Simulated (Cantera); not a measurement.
Charge: 1 mol CH3F, 0.64 mol Si, 0.19 mol H2, equilibrated at 3027 °C and 4.70 mbar.

Equilibrium computed with Cantera from the NASA thermochemical tables; the gas is ideal and each condensed phase is pure. Candidate condensed phases: C, C6H6, C7H8, C8H18, Si, SiC; 113 gas species. The tables' values for SiF, SiF2, SiF3 are old estimates; treat these amounts as uncertain. Kinetics and transport are ignored.

Base state: H 0.579, HF 0.116, Si 0.0958, F 0.0577, C 0.0447, C3 0.0360, SiF 0.0185, SiC2 0.0131 (mole fractions); condensed: gas only.

Q: What changes in the equilibrium state with this change: Si from 0.64 to 0.3 mol?

A: 
```
species    before     after
-------  --------  --------
H           0.579     0.605
HF          0.116     0.137
F          0.0577    0.0654
Si         0.0958    0.0458
SiC2       0.0131   0.00702
SiF        0.0185    0.0101
C3         0.0360    0.0426
C2         0.0125    0.0140
H2         0.0118    0.0129
C          0.0447    0.0473
Si2C      2.02e-5   4.89e-6
SiH       7.43e-5   3.71e-5
SiC      0.000286  0.000144
```
